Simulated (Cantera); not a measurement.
Input: 1 mol c-C₄F₈, 0.18 mol H₂, at 2575 K and 0.100 bar.

Cantera equilibrium calculation (NASA polynomials, part measured and part estimated; ideal gas, pure solids and liquids). Candidate condensed phases: C, C₆H₆, C₇H₈, C₈H₁₈; 95 gas species. The feed counts by its element totals alone. The tables' values for C₂F₄ are old estimates; treat these amounts as uncertain. Gases not in the tables: C₂F₆ and larger saturated fluorocarbons. The numbers say what is thermodynamically allowed, not how fast it happens.

Base state: CF₂ 0.489, F 0.267, CF₄ 0.125, HF 0.0858, CF₃ 0.0219, CF 0.0109, C₂F₂ 6.73e-5, C₂F₄ 3.05e-5 (mole fractions); condensed: C(graphite).

**Question.** What changes in the equilibrium state with this change: temperature from 2575 K to 2823 K?

**Answer.** 
| species | before | after |
|---|---|---|
| F | 0.267 | 0.500 |
| CF₂ | 0.489 | 0.381 |
| HF | 0.0858 | 0.0638 |
| CF₄ | 0.125 | 0.00833 |
| CF | 0.0109 | 0.0391 |
| CF₃ | 0.0219 | 0.00712 |
| C₂ | 1.44e-6 | 4.10e-5 |
| C₃ | 1.54e-5 | 0.000418 |
| C | 4.53e-6 | 8.46e-5 |
| C₂F₄ | 3.05e-5 | 6.29e-6 |
| C(graphite), mol | 1.29 | 1.54 |

**Question.** What changes in the equilibrium state with this change: pressure from 0.100 bar to 0.0140 bar?

**Answer.** 
```json
[
 {"species": "F", "before": "0.267", "after": "0.581"},
 {"species": "CF₂", "before": "0.489", "after": "0.322"},
 {"species": "HF", "before": "0.0858", "after": "0.0609"},
 {"species": "CF₄", "before": "0.125", "after": "0.00763"},
 {"species": "CF₃", "before": "0.0219", "after": "0.00439"},
 {"species": "CF", "before": "0.0109", "after": "0.0237"},
 {"species": "C₂F₄", "before": "3.05e-5", "after": "1.86e-6"},
 {"species": "C₃", "before": "1.54e-5", "after": "0.000110"},
 {"species": "C", "before": "4.53e-6", "after": "3.23e-5"},
 {"species": "C₂", "before": "1.44e-6", "after": "1.03e-5"},
 {"species": "C(graphite), mol", "before": "1.29", "after": "1.88"}
]
```

**Question.** What changes in the equilibrium state with this change: c-C₄F₈ replaced by CCl₄?

**Answer.** 
```
species            before    after
----------------  -------  -------
Cl                      0    0.905
HCl                     0   0.0894
Cl₂                     0  0.00488
CF₂                 0.489        0
F                   0.267        0
CF₄                 0.125        0
HF                 0.0858        0
CF₃                0.0219        0
CF                 0.0109        0
C₂F₂              6.73e-5        0
C₂Cl₂                   0  5.42e-5
C₂F₄              3.05e-5        0
C₂HCl                   0  1.70e-5
H₂                7.88e-9  5.78e-5
C(graphite), mol     1.29    0.999
```
